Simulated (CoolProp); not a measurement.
A single-stage vapour-compression cycle with the fluid: evaporating at 303.15 K (dew point), condensing at 351.15 K (bubble point), superheat 8 K, subcooling 5 K, compressor efficiency 0.8, no pressure losses. The same conditions are run with several fluids, on thermodynamics alone (safety and materials aside).

The numbers come from the reference Helmholtz-energy equation of state of each fluid (R245fa: Akasaka 2015; R1234ze(Z): Akasaka 2019; isopentane: Lemmon 2006; diethyl ether: Thol 2014; n-pentane: Thol 2019; R236EA: Rui 2013) in CoolProp.

```json
[
 {"fluid": "R245fa", "cooling COP": "4.12", "pressure ratio": "4.21", "discharge temperature (K)": "356.6", "refrigerating effect (kJ/kg)": "136", "volumetric capacity (kJ/m³)": "1330"},
 {"fluid": "R1234ze(Z)", "cooling COP": "4.19", "pressure ratio": "3.89", "discharge temperature (K)": "363.4", "refrigerating effect (kJ/kg)": "152", "volumetric capacity (kJ/m³)": "1520"},
 {"fluid": "isopentane", "cooling COP": "4.18", "pressure ratio": "3.99", "discharge temperature (K)": "351.1", "refrigerating effect (kJ/kg)": "251", "volumetric capacity (kJ/m³)": "798"},
 {"fluid": "diethyl ether", "cooling COP": "4.25", "pressure ratio": "4.43", "discharge temperature (K)": "354.2", "refrigerating effect (kJ/kg)": "271", "volumetric capacity (kJ/m³)": "696"},
 {"fluid": "n-pentane", "cooling COP": "4.24", "pressure ratio": "4.27", "discharge temperature (K)": "352.1", "refrigerating effect (kJ/kg)": "271", "volumetric capacity (kJ/m³)": "642"},
 {"fluid": "R236EA", "cooling COP": "3.92", "pressure ratio": "3.91", "discharge temperature (K)": "352.1", "refrigerating effect (kJ/kg)": "104", "volumetric capacity (kJ/m³)": "1610"}
]
```

The compression ends wet for: isopentane.
